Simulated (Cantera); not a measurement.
A perfectly stirred reactor is fed with C2H6 : O2 : N2 = 0.0095 : 0.029 : 1 (molar parts), equivalence ratio 1.1, at 100000 Pa; it is held at 1150 K, and followed from long to short residence time.

Detailed kinetics in Cantera: GRI-Mech 3.0 (53 species, 325 reactions). The temperature is held fixed by assumption; the heat of reaction is taken as removed at once.

x: mole fraction; the columns are a selection and need not sum to one.

```
τ (s)     x C2H6     x O2   x CH2CO     x OH    x HCO
------  --------  -------  --------  -------  -------
1.6      3.78e-5  0.00126   9.76e-6  4.89e-7  4.51e-9
0.71           ?        ?         ?        ?        ?
0.32     9.81e-5  0.00329   2.52e-5  1.19e-6  1.99e-8
0.14           ?        ?         ?        ?        ?
0.065   0.000321  0.00791   8.27e-5  2.12e-6  7.01e-8
0.029   0.000601   0.0112  0.000149  2.70e-6  1.22e-7
0.013    0.00110   0.0149  0.000240  3.43e-6  1.92e-7
0.0059   0.00207   0.0191  0.000319  3.93e-6  2.46e-7
```

Question: Fill in the missing entries.

Answer: 
- 0.71, x C2H6: 5.97e-5
- 0.71, x O2: 0.00204
- 0.71, x CH2CO: 1.52e-5
- 0.71, x OH: 7.90e-7
- 0.71, x HCO: 9.76e-9
- 0.14, x C2H6: 0.000177
- 0.14, x O2: 0.00531
- 0.14, x CH2CO: 4.58e-5
- 0.14, x OH: 1.65e-6
- 0.14, x HCO: 3.93e-8
